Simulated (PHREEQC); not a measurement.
Predominance of Mn at 25 °C: total Mn 0.005 mol/kgw, F 0.001, C(4) 0.0065, in an inert sodium salt; pH is set by adding NaOH or an inert acid, and the ionic strength runs from 0.042 to 0.20 mol/kgw over the map. No CO2 enters from the air. The second axis is pe, inside the stability field of water, with full redox equilibrium; C(-4) is shut off. The run lets Rhodochrosite, Pyrochroite, Pyrolusite, Manganite, Hausmannite, Bixbyite precipitate or redissolve, and no other solid.  Each point names the form that holds most of the Mn.

Model: ion-association model, wateq4f.dat, run in PHREEQC.

### Question
Which form predominates at each of these points? (1) pH 13, pe -11.5 (Eh -0.68 V); (2) pH 13, pe -7 (Eh -0.41 V); (3) pH 10, pe 8 (Eh 0.47 V).

### Answer
(1) Pyrochroite (solid); (2) Pyrochroite (solid); (3) Pyrolusite (solid).

Phases and species missing from the database can't appear, and slow reactions may keep a real system off this map.
